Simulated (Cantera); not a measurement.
Source: NASA polynomial tables (part measured, part estimated), evaluated in Cantera. Values are per mole of reaction as written; species without (g) are pure solids or liquids, kept so even where they would boil at 1 bar.

5 SiC2(g) + 2 SiH4(g) → C3H8(g) + 7 SiC, with ΔH° = -3761.2 kJ and ΔS° = -1206.7 J/K at 300 K.

Task: How far is the shortcut ΔG° ≈ ΔH°(300 K) − T·ΔS°(300 K) from the full temperature-dependent value at 2475, 2575, 2675, 2775, 2875, 2975 K?

Result: 
| T (K) | shortcut (kJ) | full (kJ) | difference (kJ) | difference in log10 K |
|---|---|---|---|---|
| 2475 | -774.7 | -848.8 | 74.1 | -1.56 |
| 2575 | -654.1 | -736.8 | 82.7 | -1.68 |
| 2675 | -533.4 | -625.1 | 91.7 | -1.79 |
| 2775 | -412.7 | -513.8 | 101.1 | -1.90 |
| 2875 | -292.1 | -402.8 | 110.8 | -2.01 |
| 2975 | -171.4 | -292.2 | 120.8 | -2.12 |
The shortcut ignores the heat-capacity change of the reaction.
